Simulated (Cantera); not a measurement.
Standard-state values (1 bar) from the NASA 1993 polynomials, evaluated with Cantera. Values are per mole of reaction as written; species without (g) are pure solids or liquids, kept so even where they would boil at 1 bar. VO: taken at fixed stoichiometry.

Between 800 and 1200 K, where is each reaction favourable under standard conditions?
- 3 H₂(g) + 2 NO₂(g) + 4 VO → 2 NH₃(g) + 4 VO₂(g)


- 3 H₂(g) + 2 NO₂(g) + 4 VO → 2 NH₃(g) + 4 VO₂(g): ΔG° is 330 kJ at 800 K and 210 kJ at 1200 K; it stays positive (K < 1). ΔH° is 546 kJ and ΔS° 280 J/K at 1200 K.
